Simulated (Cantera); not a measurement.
A Cantera script and what it prints.

```python
import numpy as np
import cantera as ct

gas_names = """
    O2 F2
""".split()
cond_names = """
    Sr(b) SrF2(s) SrO(s)
""".split()


# ... load() reads the species with a 1 bar reference pressure and builds the phases ...
species = {s.name: s for s in load("nasa_gas.yaml", gas_names) + load("nasa_condensed.yaml", cond_names)}
T = 950
g = {n: (s.thermo.h(T) - T * s.thermo.s(T)) / (ct.gas_constant * T * np.log(10)) for n, s in species.items()}
valid = cond_names  # the entries whose range holds T


def stable(la, lb):
    # potentials (over RT ln 10) of the two non-metals from log10 p(O2) and log10 p(F2) in bar
    mu = {}
    mu["O"] = (g["O2"] + la) / 2
    mu["F"] = (g["F2"] + lb) / 2
    cost = {}
    for n in valid:
        c = species[n].composition
        cost[n] = (g[n] - sum(c.get(e, 0) * m for e, m in mu.items())) / c["Sr"]
    return min(cost, key=cost.get)


results = []
for lb in [0, -3.2, -6.5, -9.7, -12.9, -16.2, -19.4, -22.6, -25.8, -29.1, -32.3, -35.5, -38.8, -42]:
    row = [stable(la, lb) for la in [-33, -30.8, -28.6, -26.4, -24.2, -22, -19.8, -17.6, -15.4, -13.2, -11, -8.8, -6.6, -4.4, -2.2, 0]]
    results.append(row)
    print(f"{lb:6.1f}  " + " ".join(f"{valid.index(n):x}" for n in row))
print("key: " + ", ".join(f"{i:x} {n}" for i, n in enumerate(valid)))
```

Output:

```
   0.0  1 1 1 1 1 1 1 1 1 1 1 1 1 1 1 1
  -3.2  1 1 1 1 1 1 1 1 1 1 1 1 1 1 1 1
  -6.5  1 1 1 1 1 1 1 1 1 1 1 1 1 1 1 1
  -9.7  1 1 1 1 1 1 1 1 1 1 1 1 1 1 1 1
 -12.9  1 1 1 1 1 1 1 1 1 1 1 1 1 1 1 1
 -16.2  1 1 1 1 1 1 1 1 1 1 1 1 1 1 1 1
 -19.4  1 1 1 1 1 1 1 1 1 1 1 1 1 1 1 1
 -22.6  1 1 1 1 1 1 1 1 1 1 1 1 1 1 1 1
 -25.8  1 1 1 1 1 1 1 1 1 1 1 1 1 1 1 1
 -29.1  1 1 1 1 1 1 1 1 1 1 1 1 1 1 1 1
 -32.3  1 1 1 1 1 1 1 1 1 1 1 1 1 1 2 2
 -35.5  1 1 1 1 1 1 1 1 1 1 1 2 2 2 2 2
 -38.8  1 1 1 1 1 1 1 1 2 2 2 2 2 2 2 2
 -42.0  1 1 1 1 1 2 2 2 2 2 2 2 2 2 2 2
key: 0 Sr(b), 1 SrF2(s), 2 SrO(s)
```

Standard-state values (1 bar) from the NASA 1993 polynomials, evaluated with Cantera. Not in the tables: the peroxide, oxide halides.
